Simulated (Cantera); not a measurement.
# Reactions in the system N-Nb-O

Cantera with NASA thermochemical tables; ideal gases at 1 bar, condensed phases pure. Values are per mole of reaction as written; species without (g) are pure solids or liquids, kept so even where they would boil at 1 bar. NbO: taken at fixed stoichiometry.

NbO2(g) + NO(g) → NO2(g) + NbO

```tsv
T (K)	ΔH° (kJ)	ΔS° (J/K)	ΔG° (kJ)	log10 K
1575	-259.3	-178.1	21.2	-0.70
1625	-258.3	-177.5	30.1	-0.97
1675	-257.2	-176.8	39.0	-1.22
1725	-256.1	-176.2	47.8	-1.45
1775	-255.0	-175.6	56.6	-1.67
1825	-253.9	-175.0	65.4	-1.87
1875	-252.8	-174.3	74.1	-2.06
```

Nb2O5 + N2(g) → N2O(g) + 2 NbO2

| T (K) | ΔH° (kJ) | ΔS° (J/K) | ΔG° (kJ) | log10 K | condensed phases |
|---|---|---|---|---|---|
| 1575 | 410.5 | 16.5 | 384.4 | -12.75 | Nb2O5(s), NbO2(s) |
| 1625 | 410.9 | 16.8 | 383.6 | -12.33 | Nb2O5(s), NbO2(s) |
| 1675 | 411.3 | 17.1 | 382.8 | -11.94 | Nb2O5(s), NbO2(s) |
| 1725 | 411.7 | 17.3 | 381.9 | -11.56 | Nb2O5(s), NbO2(s) |
| 1775 | 412.1 | 17.5 | 381.0 | -11.21 | Nb2O5(s), NbO2(s) |
| 1825 | 305.9 | -42.0 | 382.5 | -10.95 | Nb2O5(l), NbO2(s) |
| 1875 | 303.3 | -43.4 | 384.6 | -10.72 | Nb2O5(l), NbO2(s) |
